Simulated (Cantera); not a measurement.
Standard-state values (1 bar) from the NASA 1993 polynomials, evaluated with Cantera. Values are per mole of reaction as written; species without (g) are pure solids or liquids, kept so even where they would boil at 1 bar.

Cr + 3 NO(g) = CrO3(g) + 3 N(g)

| T (K) | ΔH° (kJ) | ΔS° (J/K) | ΔG° (kJ) | log10 K |
|---|---|---|---|---|
| 923 | 858.6 | 83.0 | 781.9 | -44.25 |
| 998 | 859.2 | 83.7 | 775.7 | -40.60 |
| 1073 | 859.7 | 84.1 | 769.4 | -37.45 |
| 1148 | 860.0 | 84.5 | 763.1 | -34.72 |
| 1223 | (withheld) | (withheld) | (withheld) | (withheld) |
| 1298 | (withheld) | (withheld) | (withheld) | (withheld) |
| 1373 | 860.3 | 84.7 | 744.0 | -28.31 |
| 1448 | (withheld) | (withheld) | (withheld) | (withheld) |

Question: Complete the blanks.

Answer: 
- 1223, ΔH° (kJ): 860.3
- 1223, ΔS° (J/K): 84.7
- 1223, ΔG° (kJ): 756.7
- 1223, log10 K: -32.32
- 1298, ΔH° (kJ): 860.4
- 1298, ΔS° (J/K): 84.7
- 1298, ΔG° (kJ): 750.4
- 1298, log10 K: -30.20
- 1448, ΔH° (kJ): 860.1
- 1448, ΔS° (J/K): 84.6
- 1448, ΔG° (kJ): 737.7
- 1448, log10 K: -26.61
